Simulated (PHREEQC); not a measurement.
Part of a PHREEQC output (ion-association model, phreeqc.dat) (species under 1e-09 mol/kgw left out):

```
Initial solution 1.

-----------------------------Solution composition------------------------------

	Elements           Molality       Moles

	Cl                2.500e-01   2.500e-01
	Cu(2)             1.200e-03   1.200e-03
	N(5)              2.400e-03   2.400e-03
	Na                2.500e-01   2.500e-01
	S(6)              2.300e-04   2.300e-04

----------------------------Description of solution----------------------------

                                       pH  =   3.442      Charge balance
                                       pe  =   4.000
    Specific Conductance (µS/cm,  25°C)  = 24630
                        Density (g/cm³)  =   1.00738
                               Volume (L)  =   1.00742
                        Activity of water  =   0.991
                 Ionic strength (mol/kgw)  =   2.537e-01
                       Mass of water (kg)  =   1.000e+00
                 Total alkalinity (eq/kg)  =  -4.600e-04
                       Temperature (°C)  =  25.00
                  Electrical balance (eq)  =   9.997e-13
 Percent error, 100*(Cat-|An|)/(Cat+|An|)  =   0.00
                               Iterations  =   8
                                  Total H  = 1.110129e+02
                                  Total O  = 5.551434e+01

----------------------------Distribution of species----------------------------

                                               Log       Log       Log    mole V
   Species          Molality    Activity  Molality  Activity     Gamma  cm³/mol

   H+              4.579e-04   3.610e-04    -3.339    -3.442    -0.103      0.00
   H2O             5.551e+01   9.914e-01     1.744    -0.004     0.000     18.07
Cl            2.500e-01
   Cl-             2.498e-01   1.743e-01    -0.602    -0.759    -0.156     18.51
   CuCl+           2.010e-04   1.408e-04    -3.697    -3.851    -0.155      1.23
   CuCl2           1.243e-05   1.318e-05    -4.905    -4.880     0.025     31.02
   CuCl3-          1.164e-08   8.154e-09    -7.934    -8.089    -0.155     (0)
Cu(2)         1.200e-03
   Cu+2            9.839e-04   3.001e-04    -3.007    -3.523    -0.516    -25.68
   CuCl+           2.010e-04   1.408e-04    -3.697    -3.851    -0.155      1.23
   CuCl2           1.243e-05   1.318e-05    -4.905    -4.880     0.025     31.02
   CuSO4           2.605e-06   2.761e-06    -5.584    -5.559     0.025     13.09
   CuOH+           1.177e-08   8.242e-09    -7.929    -8.084    -0.155     (0)
   CuCl3-          1.164e-08   8.154e-09    -7.934    -8.089    -0.155     (0)
N(5)          2.400e-03
   NO3-            2.400e-03   1.616e-03    -2.620    -2.791    -0.172     29.96
Na            2.500e-01
   Na+             2.499e-01   1.842e-01    -0.602    -0.735    -0.133     -0.86
   NaSO4-          5.686e-05   4.160e-05    -4.245    -4.381    -0.136     18.10
S(6)          2.300e-04
   SO4-2           1.684e-04   4.506e-05    -3.774    -4.346    -0.573     16.29
   NaSO4-          5.686e-05   4.160e-05    -4.245    -4.381    -0.136     18.10
   CuSO4           2.605e-06   2.761e-06    -5.584    -5.559     0.025     13.09
   HSO4-           2.144e-06   1.582e-06    -5.669    -5.801    -0.132     40.70

------------------------------Saturation indices-------------------------------

  Phase               SI** log IAP   log K(298 K,   1 atm)

  H2(g)           -14.93    -18.03   -3.10  H2
  H2O(g)           -1.51     -0.00    1.50  H2O
  Halite           -3.06     -1.49    1.57  NaCl
  O2(g)           -53.43    -56.32   -2.89  O2

**For a gas, SI = log10(fugacity). Fugacity = pressure * phi / 1 atm.
  For ideal gases, phi = 1.
```

### Question
What share of the Cu does its main species hold, and what mean charge does dissolved Cu carry?

### Answer
Cu+2 holds 82 % of the Cu; over all its species the charge per Cu is 1.81.

No solid was allowed to form. Complexes and solids missing from the database can't appear. Rows of some solids may be left out of the saturation table. The pe isn't typed and stays at its default of 4, so the indices of metals, sulfur and redox gases mean little.
